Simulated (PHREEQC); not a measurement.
PHREEQC input (ion-association model, wateq4f.dat):

```
SOLUTION 1
  temp 25
  units mol/kgw
  pH 7 charge
  Br 0.0044
  Cl 0.112
  Mg 0.056
  S(-2) 0.039
END
```

Output (species under 1e-12 mol/kgw left out):

```
Initial solution 1.

-----------------------------Solution composition------------------------------

	Elements           Molality       Moles

	Br                4.400e-03   4.400e-03
	Cl                1.120e-01   1.120e-01
	Mg                5.600e-02   5.600e-02
	S(-2)             3.900e-02   3.900e-02

----------------------------Description of solution----------------------------

                                       pH  =   2.451      Charge balance
                                       pe  =   4.000
                        Activity of water  =   0.996
                 Ionic strength (mol/kgw)  =   1.724e-01
                       Mass of water (kg)  =   1.000e+00
                 Total alkalinity (eq/kg)  =  -4.400e-03
                       Temperature (°C)  =  25.00
                  Electrical balance (eq)  =   1.100e-15
 Percent error, 100*(Cat-|An|)/(Cat+|An|)  =   0.00
                               Iterations  =  10
                                  Total H  = 1.110948e+02
                                  Total O  = 5.550622e+01

----------------------------Distribution of species----------------------------

                                               Log       Log       Log    mole V
   Species          Molality    Activity  Molality  Activity     Gamma  cm³/mol

   H+              4.402e-03   3.536e-03    -2.356    -2.451    -0.095      0.00
   OH-             3.923e-12   2.820e-12   -11.406   -11.550    -0.143     (0)
   H2O             5.551e+01   9.963e-01     1.744    -0.002     0.000     18.07
Br            4.400e-03
   Br-             4.400e-03   3.313e-03    -2.357    -2.480    -0.123     (0)
Cl            1.120e-01
   Cl-             1.120e-01   8.100e-02    -0.951    -1.092    -0.141     (0)
Mg            5.600e-02
   Mg+2            5.600e-02   1.989e-02    -1.252    -1.701    -0.450     (0)
   MgOH+           2.635e-11   2.035e-11   -10.579   -10.691    -0.112     (0)
S(-2)         3.900e-02
   H2S             3.900e-02   4.058e-02    -1.409    -1.392     0.017     (0)
   HS-             1.826e-06   1.312e-06    -5.739    -5.882    -0.143     (0)

------------------------------Saturation indices-------------------------------

  Phase               SI** log IAP   log K(298 K,   1 atm)

  Brucite         -13.64      3.20   16.84  Mg(OH)2
  H2(g)           -12.90    -16.05   -3.15  H2
  H2O(g)           -1.51     -0.00    1.51  H2O
  H2S(g)           -0.39     -1.39   -1.00  H2S
  O2(g)           -57.39    -60.28   -2.89  O2
  Sulfur            6.68     -8.35  -15.03  S

**For a gas, SI = log10(fugacity). Fugacity = pressure * phi / 1 atm.
  For ideal gases, phi = 1.
```

Precipitation was switched off in this run. The polysulfide entries of wateq4f.dat were taken out for this run. Rows of some solids may be left out of the saturation table. The pe isn't typed and stays at its default of 4, so the indices of metals, sulfur and redox gases mean little.
